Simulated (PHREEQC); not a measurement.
**Nickel, zinc or cadmium bath**

Consider water at 20 °C with 0.0017 mol/kgw NiSO4, 0.059 mol/kgw Na2SO4 and 0.0072 mol/kgw HCl. Closed to the air; pH follows from the charge balance.

Equilibrium calculation in PHREEQC: ion-association model, wateq4f.dat.

Question: Give the saturation index SI = log(IAP/K) of Mirabilite (Na2SO4:10H2O), Morenosite (NiSO4:7H2O), Halite (NaCl), before anything precipitates. Which could form?

Answer: Mirabilite -2.64; Morenosite -2.96; Halite -4.93. All of them are undersaturated. (pH 2.62.)
